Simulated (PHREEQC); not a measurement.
Dissolve 2 mmol/kgw NaAlO2 at 25 °C. Closed to the air; pH follows from the charge balance.

Equilibrium calculation in PHREEQC: ion-association model, phreeqc.dat.

Problem. Give the saturation index SI = log(IAP/K) of Al(OH)3(a) (Al(OH)3), Gibbsite (Al(OH)3), before anything precipitates. Which could form?

Solution. Al(OH)3(a) +0.65; Gibbsite +3.34. Supersaturated: Al(OH)3(a), Gibbsite. (pH 8.50.)
